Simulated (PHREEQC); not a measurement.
# Geothermal or formation water (model solution)

A made-up water analysis in mmol/kgw, 45 °C, pH 7.21:

```json
[
 {"constituent": "Na", "mmol/kgw": "86.7"},
 {"constituent": "K", "mmol/kgw": "0.0621"},
 {"constituent": "Ca", "mmol/kgw": "0.793"},
 {"constituent": "Mg", "mmol/kgw": "10.5"},
 {"constituent": "Cl", "mmol/kgw": "83.7"},
 {"constituent": "S(6)", "mmol/kgw": "5.87"},
 {"constituent": "Alkalinity (meq/kgw)", "mmol/kgw": "9.39"},
 {"constituent": "Li", "mmol/kgw": "0.0552"},
 {"constituent": "Ba", "mmol/kgw": "0.02"},
 {"constituent": "Br", "mmol/kgw": "0.662"}
]
```

Valence states are taken as typed.

The numbers come from PHREEQC with the Pitzer model, pitzer.dat.

The ionic strength comes out as 0.125 mol/kgw and the specific conductance is 15700 µS/cm. The density is 0.995 g/cm³ and the osmotic coefficient is 0.906. The charge-balance error is 1.8 %.

```csv
species,molality,activity,log γ
Na+,0.0867,0.0667,-0.114
Cl-,0.0837,0.0625,-0.126
Mg+2,0.0105,0.00332,-0.498
HCO3-,0.00928,0.00743,-0.096
SO4-2,0.00587,0.00145,-0.606
CO2,0.000857,0.000874,0.008
Ca+2,0.000793,0.000241,-0.517
Br-,0.000662,0.000499,-0.123
K+,6.21e-5,4.66e-5,-0.124
Li+,5.52e-5,4.25e-5,-0.114
CO3-2,2.84e-5,7.49e-6,-0.578
MgCO3,2.84e-5,2.84e-5,0.000
Ba+2,2.00e-5,5.96e-6,-0.526
OH-,9.13e-7,6.52e-7,-0.146
MgOH+,5.09e-7,4.28e-7,-0.075
H+,8.01e-8,6.17e-8,-0.114
```

This is a speciation only: nothing precipitates in the calculation. The solution is supersaturated, for example in Barite, Magnesite (slow to form), so a real one may precipitate; this is no full list. Species that the database lacks are ignored. Constants without temperature data keep their 25 °C values here.
